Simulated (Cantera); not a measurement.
Input (Python, Cantera) and output of one run.

```python
import numpy as np
import cantera as ct

gas_names = [...]  # 109 gases of nasa_gas.yaml made of C, Cl, H, Si
cond_names = """
    C(gr) C6H6(L) C7H8(L) C8H18(L),n-octa Si(cr) Si(L) SiC(b)
""".split()


# ... load() reads the species with a 1 bar reference pressure and builds the phases ...
atoms = {
    '(CH3)2SiCl2': {'C': 2, 'H': 6, 'Si': 1, 'CL': 2},
    'HCl': {'H': 1, 'CL': 1},
    'H2': {'H': 2},
    'C2H4': {'C': 2, 'H': 4},
}
top_T = {'C(gr)': 4500, 'SiC(b)': 3050}  # K; cautious upper limits of use, not melting points


# ... equilibrate(T, P, feed) seeds the gas with the atoms and calls Mixture.equilibrate('TP', solver="vcs", rtol=1e-11, max_steps=5000) ...
results = []
P = 13332.2  # Pa
for T in [923, 1023, 1123, 1223, 1323, 1423, 1523, 1623, 1723, 1823, 1923, 2023, 2123, 2223]:
    for m in [75, 95, 120, 150, 190, 240, 300, 370]:
        feed = {'(CH3)2SiCl2': 1, 'HCl': 0.37, 'H2': m, 'C2H4': 0.0078}  # mol
        mix = equilibrate(T, P, feed)
        results.append((T, P, feed, dict(zip(mix.species_names, mix.species_moles))))

for T, P, feed, n in results:
    print(f"{T:7g} {feed['H2']:10.4g}  " + (" + ".join(c for c in cond_names if n.get(c, 0) > 1e-12) or "gas only"))
```

Output:

```
    923         75  SiC(b)
    923         95  SiC(b)
    923        120  SiC(b)
    923        150  SiC(b)
    923        190  SiC(b)
    923        240  SiC(b)
    923        300  SiC(b)
    923        370  SiC(b)
   1023         75  C(gr) + SiC(b)
   1023         95  C(gr) + SiC(b)
   1023        120  SiC(b)
   1023        150  SiC(b)
   1023        190  SiC(b)
   1023        240  SiC(b)
   1023        300  SiC(b)
   1023        370  SiC(b)
   1123         75  C(gr) + SiC(b)
   1123         95  C(gr) + SiC(b)
   1123        120  C(gr) + SiC(b)
   1123        150  C(gr) + SiC(b)
   1123        190  C(gr) + SiC(b)
   1123        240  C(gr) + SiC(b)
   1123        300  SiC(b)
   1123        370  SiC(b)
   1223         75  C(gr) + SiC(b)
   1223         95  C(gr) + SiC(b)
   1223        120  C(gr) + SiC(b)
   1223        150  C(gr) + SiC(b)
   1223        190  C(gr) + SiC(b)
   1223        240  C(gr) + SiC(b)
   1223        300  C(gr) + SiC(b)
   1223        370  C(gr) + SiC(b)
   1323         75  C(gr) + SiC(b)
   1323         95  C(gr) + SiC(b)
   1323        120  C(gr) + SiC(b)
   1323        150  C(gr) + SiC(b)
   1323        190  C(gr) + SiC(b)
   1323        240  C(gr) + SiC(b)
   1323        300  C(gr) + SiC(b)
   1323        370  C(gr) + SiC(b)
   1423         75  C(gr) + SiC(b)
   1423         95  C(gr) + SiC(b)
   1423        120  C(gr) + SiC(b)
   1423        150  C(gr) + SiC(b)
   1423        190  C(gr) + SiC(b)
   1423        240  C(gr) + SiC(b)
   1423        300  C(gr) + SiC(b)
   1423        370  C(gr) + SiC(b)
   1523         75  C(gr) + SiC(b)
   1523         95  C(gr) + SiC(b)
   1523        120  C(gr) + SiC(b)
   1523        150  C(gr) + SiC(b)
   1523        190  C(gr) + SiC(b)
   1523        240  C(gr) + SiC(b)
   1523        300  C(gr) + SiC(b)
   1523        370  C(gr) + SiC(b)
   1623         75  C(gr) + SiC(b)
   1623         95  C(gr) + SiC(b)
   1623        120  C(gr) + SiC(b)
   1623        150  C(gr) + SiC(b)
   1623        190  C(gr) + SiC(b)
   1623        240  C(gr) + SiC(b)
   1623        300  C(gr) + SiC(b)
   1623        370  C(gr) + SiC(b)
   1723         75  C(gr) + SiC(b)
   1723         95  C(gr) + SiC(b)
   1723        120  C(gr) + SiC(b)
   1723        150  C(gr) + SiC(b)
   1723        190  C(gr) + SiC(b)
   1723        240  C(gr) + SiC(b)
   1723        300  C(gr) + SiC(b)
   1723        370  C(gr) + SiC(b)
   1823         75  C(gr) + SiC(b)
   1823         95  C(gr) + SiC(b)
   1823        120  C(gr) + SiC(b)
   1823        150  C(gr) + SiC(b)
   1823        190  C(gr) + SiC(b)
   1823        240  C(gr) + SiC(b)
   1823        300  C(gr) + SiC(b)
   1823        370  C(gr) + SiC(b)
   1923         75  C(gr) + SiC(b)
   1923         95  C(gr) + SiC(b)
   1923        120  C(gr) + SiC(b)
   1923        150  C(gr) + SiC(b)
   1923        190  C(gr) + SiC(b)
   1923        240  C(gr) + SiC(b)
   1923        300  C(gr) + SiC(b)
   1923        370  C(gr) + SiC(b)
   2023         75  C(gr) + SiC(b)
   2023         95  C(gr) + SiC(b)
   2023        120  C(gr) + SiC(b)
   2023        150  C(gr) + SiC(b)
   2023        190  C(gr) + SiC(b)
   2023        240  C(gr) + SiC(b)
   2023        300  C(gr) + SiC(b)
   2023        370  C(gr) + SiC(b)
   2123         75  C(gr) + SiC(b)
   2123         95  C(gr) + SiC(b)
   2123        120  C(gr) + SiC(b)
   2123        150  C(gr) + SiC(b)
   2123        190  C(gr) + SiC(b)
   2123        240  C(gr) + SiC(b)
   2123        300  C(gr) + SiC(b)
   2123        370  SiC(b)
   2223         75  C(gr) + SiC(b)
   2223         95  C(gr) + SiC(b)
   2223        120  C(gr) + SiC(b)
   2223        150  C(gr) + SiC(b)
   2223        190  C(gr) + SiC(b)
   2223        240  SiC(b)
   2223        300  SiC(b)
   2223        370  SiC(b)
```

Cantera equilibrium calculation (NASA polynomials, part measured and part estimated; ideal gas, pure solids and liquids). The feed counts by its element totals alone. The tables' values for SiCl3 are old estimates.
